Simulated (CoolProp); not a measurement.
A simple Rankine cycle with 1-butene: condensing at 320.15 K, boiler at 2.26 MPa, turbine inlet 387.9 K, turbine efficiency 0.7, pump efficiency 0.6, no recuperator. Each further row changes one setting.

Computed with CoolProp (reference Helmholtz-energy equation of state, Lemmon 2005). It is a short technical equation, of lower accuracy than the large ones.

| case | thermal efficiency (%) | net work (kJ/kg) | heat in (kJ/kg) | turbine exit temperature (K) | volume ratio over the turbine |
|---|---|---|---|---|---|
| as stated | 8.9 | 35.6 | 400 | 336.3 | 4.86 |
| turbine inlet 407.9 K | 9.1 | 41.1 | 452 | ___ | 4.54 |
| condensing temperature 312.15 K | 10.0 | 41.8 | 419 | ___ | ___ |
| boiler pressure 1.58 MPa | ___ | ___ | 430 | 355.1 | 3.03 |
| turbine efficiency 0.6 | 7.5 | 29.8 | 400 | 339.4 | ___ |

Fill in the missing entries.


- turbine inlet 407.9 K, turbine exit temperature (K): 361.6
- condensing temperature 312.15 K, turbine exit temperature (K): 330.6
- condensing temperature 312.15 K, volume ratio over the turbine: 6.03
- boiler pressure 1.58 MPa, thermal efficiency (%): 7.2
- boiler pressure 1.58 MPa, net work (kJ/kg): 31.1
- turbine efficiency 0.6, volume ratio over the turbine: 4.93
